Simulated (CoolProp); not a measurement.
A simple Rankine cycle with R1234ze(E): condensing at 300.15 K, boiler at 1.82 MPa, turbine inlet 419 K, turbine efficiency 0.75, pump efficiency 0.8, no recuperator. Each further row changes one setting.

The numbers come from the reference Helmholtz-energy equation of state, Thol 2016 in CoolProp.

```csv
case,thermal efficiency (%),net work (kJ/kg),heat in (kJ/kg),turbine exit temperature (K),volume ratio over the turbine
as stated,8.4,23.0,274,385.3,3.47
condensing temperature 292.15 K,?,27.7,?,?,4.42
boiler pressure 1.27 MPa,?,17.2,279,396.2,2.39
turbine efficiency 0.65,7.2,19.7,274,388.4,3.51
```

**Question.** Fill in the missing entries.

**Answer.** 
- condensing temperature 292.15 K, thermal efficiency (%): 9.7
- condensing temperature 292.15 K, heat in (kJ/kg): 285
- condensing temperature 292.15 K, turbine exit temperature (K): 379.5
- boiler pressure 1.27 MPa, thermal efficiency (%): 6.2
